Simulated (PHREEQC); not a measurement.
0.17 g of hydrous ferric oxide (600 m²/g; 0.2 weak and 0.005 strong sites per Fe, Dzombak-Morel constants, diffuse double layer) in 1 kg of water with 0.005 mol/kgw of an inert sodium salt and 0.093 mmol/kgw CaCl2, at 25 °C; the pH is set by adding NaOH or the inert anion's acid. Oxygen is held at 0.21 atm. No CO2 enters from the air. Precipitation was switched off in this run.

Base run: PHREEQC, ion-association model, wateq4f.dat. Each further column changes one thing. The table gives surface charge σ (C/m²).

```json
[
 {"pH": "3", "base": "0.305", "background salt from 0.005 to 0.0005 mol/kgw": "0.249", "oxide from 0.17 to 0.85 g/kgw": "0.309", "0.00064 mol/kgw MgCl2 added": "0.315"},
 {"pH": "4", "base": "0.186", "background salt from 0.005 to 0.0005 mol/kgw": "0.111", "oxide from 0.17 to 0.85 g/kgw": "0.189", "0.00064 mol/kgw MgCl2 added": "0.200"},
 {"pH": "5.5", "base": "0.061", "background salt from 0.005 to 0.0005 mol/kgw": "0.028", "oxide from 0.17 to 0.85 g/kgw": "0.061", "0.00064 mol/kgw MgCl2 added": "0.068"},
 {"pH": "6.5", "base": "0.023", "background salt from 0.005 to 0.0005 mol/kgw": "0.010", "oxide from 0.17 to 0.85 g/kgw": "0.023", "0.00064 mol/kgw MgCl2 added": "0.026"},
 {"pH": "7.5", "base": "0.006", "background salt from 0.005 to 0.0005 mol/kgw": "0.003", "oxide from 0.17 to 0.85 g/kgw": "0.006", "0.00064 mol/kgw MgCl2 added": "0.009"},
 {"pH": "8.5", "base": "-0.002", "background salt from 0.005 to 0.0005 mol/kgw": "-0.001", "oxide from 0.17 to 0.85 g/kgw": "-0.003", "0.00064 mol/kgw MgCl2 added": "0.005"},
 {"pH": "10", "base": "-0.016", "background salt from 0.005 to 0.0005 mol/kgw": "-0.007", "oxide from 0.17 to 0.85 g/kgw": "-0.027", "0.00064 mol/kgw MgCl2 added": "0.005"},
 {"pH": "11", "base": "-0.048", "background salt from 0.005 to 0.0005 mol/kgw": "-0.028", "oxide from 0.17 to 0.85 g/kgw": "-0.074", "0.00064 mol/kgw MgCl2 added": "0.004"}
]
```

The oxide is taken as insoluble; below pH 4 it would dissolve. In at least one series the solution becomes supersaturated in solids that the run did not let form, among them Brucite.
